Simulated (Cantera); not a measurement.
Source: NASA polynomial tables (part measured, part estimated), evaluated in Cantera. Values are per mole of reaction as written; species without (g) are pure solids or liquids, kept so even where they would boil at 1 bar.

2 NO2(g) + 2 Al = N2O(g) + Al2O3

```csv
T (K),ΔH° (kJ),ΔS° (J/K),ΔG° (kJ),log10 K,condensed phases
300,-1662.5,-266.0,-1582.7,275.57,"Al(s), Al2O3(s)"
1125,-1676.3,-278.0,-1363.6,63.31,"Al(l), Al2O3(s)"
1275,-1674.4,-276.4,-1322.0,54.16,"Al(l), Al2O3(s)"
1425,___,___,___,___,"Al(l), Al2O3(s)"
1575,___,___,___,___,"Al(l), Al2O3(s)"
1725,___,___,___,___,"Al(l), Al2O3(s)"
```

Q: Some entries are withheld; supply them.

A: 
- 1425, ΔH° (kJ): -1672.2
- 1425, ΔS° (J/K): -274.8
- 1425, ΔG° (kJ): -1280.7
- 1425, log10 K: 46.94
- 1575, ΔH° (kJ): -1669.9
- 1575, ΔS° (J/K): -273.2
- 1575, ΔG° (kJ): -1239.6
- 1575, log10 K: 41.11
- 1725, ΔH° (kJ): -1667.5
- 1725, ΔS° (J/K): -271.7
- 1725, ΔG° (kJ): -1198.7
- 1725, log10 K: 36.30
